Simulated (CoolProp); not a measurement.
A simple Rankine cycle with isopentane: condensing at 313.15 K, boiler at 0.57 MPa, turbine inlet 499 K, turbine efficiency 0.75, pump efficiency 0.8, no recuperator. Each further row changes one setting.

Computed with CoolProp (reference Helmholtz-energy equation of state, Lemmon 2006). It is a short technical equation, of lower accuracy than the large ones.

| case | thermal efficiency (%) | net work (kJ/kg) | heat in (kJ/kg) | turbine exit temperature (K) | volume ratio over the turbine |
|---|---|---|---|---|---|
| as stated | ? | 52.9 | 729 | 474.8 | 3.70 |
| condensing temperature 305.15 K | ? | 63.2 | ? | ? | 4.77 |
| boiler pressure 0.399 MPa | 5.4 | 39.4 | 732 | 481.6 | 2.59 |
| turbine efficiency 0.65 | 6.3 | ? | 729 | 477.8 | 3.72 |

Task: Complete the blanks.

Result: 
- as stated, thermal efficiency (%): 7.3
- condensing temperature 305.15 K, thermal efficiency (%): 8.5
- condensing temperature 305.15 K, heat in (kJ/kg): 747
- condensing temperature 305.15 K, turbine exit temperature (K): 470.4
- turbine efficiency 0.65, net work (kJ/kg): 45.8
